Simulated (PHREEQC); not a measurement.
0.041 mol of Quartz (SiO2) reacts with 1 kg of water at 40 °C by the database's rate law, with 68 m² per mol, salt factor 1. Oxygen is held at 0.21 atm. CO2 is held at log p = -3.4 (atm). No other solid was allowed to form.

Base run: PHREEQC, ion-association model, phreeqc.dat. Each further column changes one thing. The table gives dissolved Si (mol/kgw).

```json
[
 {"time (s)": "6250000", "base": "2.00e-6", "surface area ten times larger": "1.90e-5", "temperature from 40 to 55 °C": "9.60e-6"},
 {"time (s)": "1.88e7", "base": "5.94e-6", "surface area ten times larger": "5.08e-5", "temperature from 40 to 55 °C": "2.78e-5"},
 {"time (s)": "3.12e7", "base": "9.78e-6", "surface area ten times larger": "7.60e-5", "temperature from 40 to 55 °C": "4.46e-5"},
 {"time (s)": "4.38e7", "base": "1.35e-5", "surface area ten times larger": "9.58e-5", "temperature from 40 to 55 °C": "6.03e-5"},
 {"time (s)": "6.25e7", "base": "1.90e-5", "surface area ten times larger": "0.000118", "temperature from 40 to 55 °C": "8.17e-5"},
 {"time (s)": "7.50e7", "base": "2.25e-5", "surface area ten times larger": "0.000129", "temperature from 40 to 55 °C": "9.47e-5"},
 {"time (s)": "8.75e7", "base": "2.60e-5", "surface area ten times larger": "0.000137", "temperature from 40 to 55 °C": "0.000107"},
 {"time (s)": "1.00e8", "base": "2.93e-5", "surface area ten times larger": "0.000144", "temperature from 40 to 55 °C": "0.000118"}
]
```

Constants without temperature data keep their 25 °C values here.
